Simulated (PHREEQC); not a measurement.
A made-up water analysis in mmol/kgw, 25 °C, pH 7.59, pe -1.2: Na 74.2; K 0.834; Ca 5.9; Mg 4.1; Cl 91.9; S(6) 3.11; Alkalinity (meq/kgw) 0.00346; Ba 0.02; N(-3) 0.0536; F 0.3; Li 0.547; Fe(2) 0.223.

Cl is adjusted to close the charge balance.
Valence states are taken as typed.

Computed with PHREEQC (ion-association model, wateq4f.dat).

Each row changes one thing in this solution. No solid was allowed to form.

```tsv
case	CaSO4 (mol/kgw)	NaSO4- (mol/kgw)	MgSO4 (mol/kgw)	FeSO4 (mol/kgw)	FeCl+ (mol/kgw)	NaF (mol/kgw)	SI of Fluorite (CaF2)	SI of Gypsum (CaSO4:2H2O)
as made	0.000332	0.000294	0.000278	1.10e-5	9.54e-6	6.43e-6	+0.53	-1.19
pH from 7.59 to 7.09 at the same alkalinity	0.000332	0.000294	0.000278	1.10e-5	[?]	6.43e-6	+0.53	-1.19
Na from 74.2 to 37.1 mmol/kgw	0.000421	0.000166	0.000347	1.41e-5	[?]	3.49e-6	+0.61	-1.09
```

Q: Some entries are withheld; supply them.

A: 
- pH from 7.59 to 7.09 at the same alkalinity, FeCl+ (mol/kgw): 9.58e-6
- Na from 74.2 to 37.1 mmol/kgw, FeCl+ (mol/kgw): 6.34e-6

Some of these states are supersaturated (in Barite, Fluorite, for instance). Fluoro complexes past AlF4- and FeF3 are missing from the database.
